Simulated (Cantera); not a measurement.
Feed: 1 mol CHF3, 6.8 mol H2, at 0.0270 bar.

These are equilibrium values from Cantera (NASA tables, ideal gas, pure condensed phases), not measurements of a reactor. Candidate condensed phases: C, C6H6, C7H8, C8H18; 95 gas species. Equilibrium is a limit: real reactors are often held back by kinetics, nucleation or transport. All values below are at 975 °C.

Base state: H2 0.659, HF 0.341, CH4 0.000131 (mole fractions); condensed: C(graphite).

What changes in the equilibrium state with this change: H2 from 6.8 to 0.07 mol?


```csv
species,before,after
HF,0.341,0.710
CF4,<1e-9,0.290
H2,0.659,2.33e-9
CH4,0.000131,<1e-9
"C(graphite), mol",0.999,0.535
```
Gases not in the tables: C2F6 and larger saturated fluorocarbons.
